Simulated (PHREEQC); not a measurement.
Part of a PHREEQC output (ion-association model, phreeqc.dat) (species under 1e-09 mol/kgw left out):

```
Initial solution 1.

-----------------------------Solution composition------------------------------

	Elements           Molality       Moles

	F                 2.678e-01   2.678e-01
	N(-3)             8.340e-02   8.340e-02
	Si                3.700e-02   3.700e-02

----------------------------Description of solution----------------------------

                                       pH  =   2.557      Charge balance
                                       pe  =   4.000
    Specific Conductance (µS/cm,  20°C)  = 5855
                        Density (g/cm³)  =   1.00234
                               Volume (L)  =   1.00531
                        Activity of water  =   0.997
                 Ionic strength (mol/kgw)  =   1.238e-01
                       Mass of water (kg)  =   1.000e+00
                 Total alkalinity (eq/kg)  =  -1.844e-01
                       Temperature (°C)  =  20.00
                  Electrical balance (eq)  =  -5.505e-13
 Percent error, 100*(Cat-|An|)/(Cat+|An|)  =  -0.00
                               Iterations  =  10
                                  Total H  = 1.113824e+02
                                  Total O  = 5.550622e+01

----------------------------Distribution of species----------------------------

                                               Log       Log       Log    mole V
   Species          Molality    Activity  Molality  Activity     Gamma  cm³/mol

   H+              3.393e-03   2.775e-03    -2.469    -2.557    -0.087      0.00
   H2O             5.551e+01   9.971e-01     1.744    -0.001     0.000     18.05
F             2.678e-01
   SiF6-2          3.700e-02   1.308e-02    -1.432    -1.883    -0.452     43.38
   HF              3.168e-02   3.259e-02    -1.499    -1.487     0.012     12.26
   F-              1.146e-02   8.560e-03    -1.941    -2.068    -0.127     -1.10
   HF2-            1.331e-03   1.027e-03    -2.876    -2.989    -0.113     22.10
N(-3)         8.340e-02
   NH4+            8.340e-02   6.068e-02    -1.079    -1.217    -0.138     18.02
   NH3             8.454e-09   8.698e-09    -8.073    -8.061     0.012     24.19
Si            3.700e-02
   SiF6-2          3.700e-02   1.308e-02    -1.432    -1.883    -0.452     43.38

------------------------------Saturation indices-------------------------------

  Phase               SI** log IAP   log K(293 K,   1 atm)

  Chalcedony       -6.03     -9.64   -3.61  SiO2
  H2(g)           -13.15    -16.24   -3.09  H2
  H2O(g)           -1.63     -0.00    1.63  H2O
  NH3(g)           -9.96     -8.06    1.90  NH3
  O2(g)           -58.69    -61.54   -2.85  O2
  Quartz           -5.58     -9.64   -4.06  SiO2
  SiO2(a)          -6.88     -9.64   -2.75  SiO2

**For a gas, SI = log10(fugacity). Fugacity = pressure * phi / 1 atm.
  For ideal gases, phi = 1.
```

Question: What share of the F does its main species hold, and what mean charge does dissolved F carry?

Answer: SiF6-2 holds 83 % of the F; over all its species the charge per F is -0.32.

Precipitation was switched off in this run. SiF6-2 is the database's only silicon fluoride. Rows of some solids may be left out of the saturation table. The pe isn't typed and stays at its default of 4, so the indices of metals, sulfur and redox gases mean little. The printed conductance leaves out ions that have no diffusion coefficient in the database.
